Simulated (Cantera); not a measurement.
Charge: 1 mol CCl4, 0.57 mol H2, held at 2448 K and 0.0340 bar.

Method: chemical equilibrium by Gibbs-energy minimisation in Cantera with the NASA 1993 tables (ideal gas, pure condensed phases). Candidate condensed phases: C, C6H6, C7H8, C8H18; 91 gas species. The numbers say what is thermodynamically allowed, not how fast it happens.

Base state: Cl 0.715, HCl 0.279, H 0.00323, Cl2 0.00193, H2 0.000898, C2HCl 2.54e-5, C2Cl2 1.29e-5 (mole fractions); condensed: C(graphite).

Q: What changes in the equilibrium state with this change: temperature from 2448 K to 3323.15 K?

A: 
| species | before | after |
|---|---|---|
| Cl | 0.715 | 0.717 |
| H | 0.00323 | 0.161 |
| C3 | 6.39e-6 | 0.0488 |
| HCl | 0.279 | 0.0392 |
| C | 2.36e-6 | 0.0148 |
| C4 | 3.21e-9 | 0.000237 |
| C5 | 1.51e-8 | 0.000836 |
| C2 | 5.83e-7 | 0.00850 |
| CH | 1.79e-8 | 5.84e-5 |
| C2H | 1.79e-6 | 0.00235 |
| C(graphite), mol | 1.000 | 0 |
The tables' values for CCl are old estimates; treat these amounts as uncertain.

Q: What changes in the equilibrium state with this change: H2 from 0.57 to 1.1 mol?

A: 
```json
[
 {"species": "HCl", "before": "0.279", "after": "0.517"},
 {"species": "Cl", "before": "0.715", "after": "0.465"},
 {"species": "H", "before": "0.00323", "after": "0.00921"},
 {"species": "H2", "before": "0.000898", "after": "0.00727"},
 {"species": "C2H2 (acetylene)", "before": "7.76e-6", "after": "6.29e-5"},
 {"species": "Cl2", "before": "0.00193", "after": "0.000816"},
 {"species": "C2Cl2", "before": "1.29e-5", "after": "5.45e-6"},
 {"species": "C(graphite), mol", "before": "1.000", "after": "0.999"}
]
```

Q: What changes in the equilibrium state with this change: H2 from 0.57 to 0.34 mol?

A: 
```
species             before     after
----------------  --------  --------
Cl                   0.715     0.828
HCl                  0.279     0.168
Cl2                0.00193   0.00258
H                  0.00323   0.00168
H2                0.000898  0.000242
C2HCl              2.54e-5   1.53e-5
C2Cl2              1.29e-5   1.73e-5
C(graphite), mol     1.000     1.000
```
